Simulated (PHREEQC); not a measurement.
Part of a PHREEQC output (ion-association model, wateq4f.dat) (species under 1e-09 mol/kgw left out):

```
Initial solution 1.

-----------------------------Solution composition------------------------------

	Elements           Molality       Moles

	Cl                1.400e-02   1.400e-02
	Li                2.400e-02   2.400e-02
	Ni                3.000e-05   3.000e-05
	S(6)              1.203e-02   1.203e-02

----------------------------Description of solution----------------------------

                                       pH  =   2.059      Charge balance
                                       pe  =   4.000
                        Activity of water  =   0.999
                 Ionic strength (mol/kgw)  =   4.159e-02
                       Mass of water (kg)  =   1.000e+00
                 Total alkalinity (eq/kg)  =  -1.400e-02
                       Temperature (°C)  =  25.00
                  Electrical balance (eq)  =   2.429e-17
 Percent error, 100*(Cat-|An|)/(Cat+|An|)  =   0.00
                               Iterations  =  10
                                  Total H  = 1.110264e+02
                                  Total O  = 5.555434e+01

----------------------------Distribution of species----------------------------

                                               Log       Log       Log    mole V
   Species          Molality    Activity  Molality  Activity     Gamma  cm³/mol

   H+              1.014e-02   8.735e-03    -1.994    -2.059    -0.065      0.00
   H2O             5.551e+01   9.990e-01     1.744    -0.000     0.000     18.07
Cl            1.400e-02
   Cl-             1.400e-02   1.155e-02    -1.854    -1.938    -0.084     (0)
   NiCl+           3.663e-07   3.047e-07    -6.436    -6.516    -0.080     (0)
   NiCl2           1.265e-08   1.277e-08    -7.898    -7.894     0.004     (0)
Li            2.400e-02
   Li+             2.361e-02   1.990e-02    -1.627    -1.701    -0.074     (0)
   LiSO4-          3.927e-04   3.282e-04    -3.406    -3.484    -0.078     (0)
Ni            3.000e-05
   Ni+2            2.195e-05   1.050e-05    -4.658    -4.979    -0.320     (0)
   NiSO4           7.664e-06   7.738e-06    -5.116    -5.111     0.004     (0)
   NiCl+           3.663e-07   3.047e-07    -6.436    -6.516    -0.080     (0)
   NiCl2           1.265e-08   1.277e-08    -7.898    -7.894     0.004     (0)
   Ni(SO4)2-2      3.281e-09   1.570e-09    -8.484    -8.804    -0.320     (0)
S(6)          1.203e-02
   SO4-2           7.773e-03   3.778e-03    -2.109    -2.423    -0.313     (0)
   HSO4-           3.857e-03   3.209e-03    -2.414    -2.494    -0.080     (0)
   LiSO4-          3.927e-04   3.282e-04    -3.406    -3.484    -0.078     (0)
   NiSO4           7.664e-06   7.738e-06    -5.116    -5.111     0.004     (0)
   Ni(SO4)2-2      3.281e-09   1.570e-09    -8.484    -8.804    -0.320     (0)

------------------------------Saturation indices-------------------------------

  Phase               SI** log IAP   log K(298 K,   1 atm)

  Bunsenite       -13.31     -0.86   12.45  NiO
  H2(g)           -12.12    -15.27   -3.15  H2
  H2O(g)           -1.51     -0.00    1.51  H2O
  Morenosite       -5.04     -7.40   -2.36  NiSO4:7H2O
  Ni(OH)2         -11.66     -0.86   10.80  Ni(OH)2
  Ni4(OH)6SO4     -41.99     -9.99   32.00  Ni4(OH)6SO4
  O2(g)           -58.95    -61.85   -2.89  O2
  Retgersite       -5.36     -7.40   -2.04  NiSO4:6H2O

**For a gas, SI = log10(fugacity). Fugacity = pressure * phi / 1 atm.
  For ideal gases, phi = 1.
```

### Question
What share of the Ni does its main species hold, and what mean charge does dissolved Ni carry?

### Answer
Ni+2 holds 73 % of the Ni; over all its species the charge per Ni is 1.48.

No solid was allowed to form. Rows of some solids may be left out of the saturation table. The pe isn't typed and stays at its default of 4, so the indices of metals, sulfur and redox gases mean little.
